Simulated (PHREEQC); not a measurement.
Predominance of Cu at 25 °C: total Cu 0.0001 mol/kgw, in an inert sodium salt; pH is set by adding NaOH or an inert acid, and the ionic strength runs from 0.010 to 0.44 mol/kgw over the map. No CO2 enters from the air. The second axis is log10 of total C(4) in mol/kgw; Cu is present as Cu(2), under 0.21 atm of O2. Solids allowed: Tenorite, Malachite. Others were left out.  Each point names the form that holds most of the Cu.

All values are PHREEQC results (ion-association model, wateq4f.dat), not measurements.

```
log total C(4) | pH from 1 to 9 in steps of 0.67
    -1 | 1  1  1  1  1  1  1  4  3  3  3  3  2
 -1.33 | 1  1  1  1  1  1  1  4  3  3  3  3  2
 -1.67 | 1  1  1  1  1  1  1  1  3  3  3  2  2
    -2 | 1  1  1  1  1  1  1  1  3  3  3  2  2
 -2.33 | 1  1  1  1  1  1  1  1  3  3  3  2  2
 -2.67 | 1  1  1  1  1  1  1  1  3  3  2  2  2
    -3 | 1  1  1  1  1  1  1  1  3  2  2  2  2
 -3.33 | 1  1  1  1  1  1  1  1  3  2  2  2  2
 -3.67 | 1  1  1  1  1  1  1  1  2  2  2  2  2
    -4 | 1  1  1  1  1  1  1  1  2  2  2  2  2
 -4.33 | 1  1  1  1  1  1  1  1  2  2  2  2  2
 -4.67 | 1  1  1  1  1  1  1  1  2  2  2  2  2
    -5 | 1  1  1  1  1  1  1  1  2  2  2  2  2
```

Key: 1 = Cu+2, 2 = Tenorite (solid), 3 = Malachite (solid), 4 = CuHCO3+.

Phases and species missing from the database can't appear, and slow reactions may keep a real system off this map.
